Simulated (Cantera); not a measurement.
Predominance diagram of Cr at 825 K against the partial pressures of O2 and N2 (log10, bar). Standard-state values (1 bar) from the NASA 1993 polynomials, evaluated with Cantera. Candidates: Cr(s), CrN(s), Cr2N(s), Cr2O3(s). Only these pure phases compete in this equilibrium. 

```
log p(N2) \ log p(O2)
        columns: -37, -35.3, -33.6, -32, -30.3, -28.6, -26.9, -25.2, -23.5, -21.9, -20.2, -18.5, -16.8, -15.1, -13.5, -11.8, -10.1, -8.4, -6.7, -5, -3.4, -1.7, 0
      0  A A B B B B B B B B B B B B B B B B B B B B B
   -2.2  A B B B B B B B B B B B B B B B B B B B B B B
   -4.5  B B B B B B B B B B B B B B B B B B B B B B B
   -6.7  B B B B B B B B B B B B B B B B B B B B B B B
   -8.9  B B B B B B B B B B B B B B B B B B B B B B B
  -11.2  B B B B B B B B B B B B B B B B B B B B B B B
  -13.4  B B B B B B B B B B B B B B B B B B B B B B B
  -15.6  B B B B B B B B B B B B B B B B B B B B B B B
  -17.8  B B B B B B B B B B B B B B B B B B B B B B B
  -20.1  B B B B B B B B B B B B B B B B B B B B B B B
  -22.3  B B B B B B B B B B B B B B B B B B B B B B B
  -24.5  B B B B B B B B B B B B B B B B B B B B B B B
  -26.8  B B B B B B B B B B B B B B B B B B B B B B B
    -29  B B B B B B B B B B B B B B B B B B B B B B B
```

A: CrN(s); B: Cr2O3(s).
